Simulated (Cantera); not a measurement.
A Cantera script and what it prints.

```python
import numpy as np
import cantera as ct

gas_names = """
    N2O O2
""".split()
cond_names = """
    Cr(cr) Cr(L) CrN(s)
""".split()


# ... load() reads the species with a 1 bar reference pressure and builds the phases ...
species = {s.name: s for s in load("nasa_gas.yaml", gas_names) + load("nasa_condensed.yaml", cond_names)}
# Each term lists the table entries of one substance; the one whose range holds T is used.
reactions = {
    '4 Cr + 2 N2O(g) = 4 CrN + O2(g)':
        [(-4, ['Cr(cr)', 'Cr(L)']), (-2, ['N2O']), (4, ['CrN(s)']), (1, ['O2'])],
}


def pick(names, T):
    return next(species[n] for n in names if species[n].thermo.min_temp <= T <= species[n].thermo.max_temp)


results = []
for label, terms in reactions.items():
    print(label)
    print("     T/K   dH/kJ  dS/(J/K)   dG/kJ   log10 K")
    for T in [700, 750, 800, 850, 900, 950]:
        used = [(nu, pick(names, T)) for nu, names in terms]
        dH = sum(nu * s.thermo.h(T) for nu, s in used) / 1e6
        dS = sum(nu * s.thermo.s(T) for nu, s in used) / 1e3
        dG = dH - T * dS / 1e3
        logK = -dG * 1e6 / (ct.gas_constant * T * np.log(10))
        results.append((label, T, dH, dS, dG, logK, [s.name for _, s in used]))
        print(f"{T:8g} {dH:8.1f} {dS:8.1f} {dG:8.1f} {logK:8.2f}")
```

Result:

```
4 Cr + 2 N2O(g) = 4 CrN + O2(g)
     T/K   dH/kJ  dS/(J/K)   dG/kJ   log10 K
     700   -618.7   -149.0   -514.4    38.38
     750   -617.6   -147.6   -507.0    35.31
     800   -616.7   -146.3   -499.6    32.62
     850   -615.8   -145.3   -492.3    30.25
     900   -615.1   -144.5   -485.1    28.15
     950   -614.5   -143.8   -477.9    26.27
```

Source: NASA polynomial tables (part measured, part estimated), evaluated in Cantera. Condensed species are held in their standard states even where they would react or evaporate.
